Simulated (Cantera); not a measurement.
## Stirred combustor or abatement burner

A perfectly stirred reactor is fed with 10.6 % C₂H₄, 18.7 % O₂, 70.6 % N₂, equivalence ratio 1.7, at 620000 Pa; it is adiabatic with a 325 K inlet, and is followed from long to short residence time, starting on the burning branch (τ in s: 0.32, 0.12, 0.043, 0.016, 0.0057, 0.0021, 0.00075, 0.00027, 9.9e-05).

Detailed kinetics in Cantera: GRI-Mech 3.0 (53 species, 325 reactions). GRI-Mech 3.0 was tuned for natural gas; its chemistry of ethylene as a main component is partial and can be far from experiment.

```json
[
 {"τ (s)": "0.32", "T (K)": "2089", "x C₂H₄": "1.88e-6", "x O₂": "1.34e-5", "x HO₂": "4.44e-9", "x C₂H": "3.17e-8", "x CH₄": "0.000133", "x N₂O": "2.90e-9", "x H": "0.000389"},
 {"τ (s)": "0.12", "T (K)": "2090", "x C₂H₄": "4.79e-6", "x O₂": "3.38e-5", "x HO₂": "1.14e-8", "x C₂H": "8.15e-8", "x CH₄": "0.000292", "x N₂O": "5.72e-9", "x H": "0.000408"},
 {"τ (s)": "0.043", "T (K)": "2092", "x C₂H₄": "1.24e-5", "x O₂": "8.78e-5", "x HO₂": "3.05e-8", "x C₂H": "2.10e-7", "x CH₄": "0.000590", "x N₂O": "1.12e-8", "x H": "0.000435"},
 {"τ (s)": "0.016", "T (K)": "2095", "x C₂H₄": "2.90e-5", "x O₂": "0.000212", "x HO₂": "7.77e-8", "x C₂H": "4.80e-7", "x CH₄": "0.000980", "x N₂O": "1.87e-8", "x H": "0.000479"},
 {"τ (s)": "0.0057", "T (K)": "2096", "x C₂H₄": "6.61e-5", "x O₂": "0.000499", "x HO₂": "2.04e-7", "x C₂H": "1.02e-6", "x CH₄": "0.00139", "x N₂O": "2.85e-8", "x H": "0.000561"},
 {"τ (s)": "0.0021", "T (K)": "2093", "x C₂H₄": "0.000138", "x O₂": "0.00106", "x HO₂": "5.20e-7", "x C₂H": "1.94e-6", "x CH₄": "0.00165", "x N₂O": "3.99e-8", "x H": "0.000701"},
 {"τ (s)": "0.00075", "T (K)": "2081", "x C₂H₄": "0.000279", "x O₂": "0.00213", "x HO₂": "1.38e-6", "x C₂H": "3.45e-6", "x CH₄": "0.00174", "x N₂O": "5.24e-8", "x H": "0.000946"},
 {"τ (s)": "0.00027", "T (K)": "2056", "x C₂H₄": "0.000554", "x O₂": "0.00407", "x HO₂": "3.69e-6", "x C₂H": "5.61e-6", "x CH₄": "0.00174", "x N₂O": "5.97e-8", "x H": "0.00132"},
 {"τ (s)": "9.9e-5", "T (K)": "2007", "x C₂H₄": "0.00117", "x O₂": "0.00785", "x HO₂": "1.03e-5", "x C₂H": "7.90e-6", "x CH₄": "0.00181", "x N₂O": "5.53e-8", "x H": "0.00177"}
]
```
x: mole fraction; the columns are a selection and need not sum to one.
